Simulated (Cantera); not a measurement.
Standard-state values (1 bar) from the NASA 1993 polynomials, evaluated with Cantera. Values are per mole of reaction as written; species without (g) are pure solids or liquids, kept so even where they would boil at 1 bar.

Between 300 and 748 K, where is each reaction favourable under standard conditions?
- 2 O2(g) + CrN ⇌ NO(g) + CrO3(g)


- 2 O2(g) + CrN ⇌ NO(g) + CrO3(g): ΔG° is -93 kJ at 300 K and -102 kJ at 748 K; it stays negative (K > 1). ΔH° is -90 kJ and ΔS° 16 J/K at 748 K.
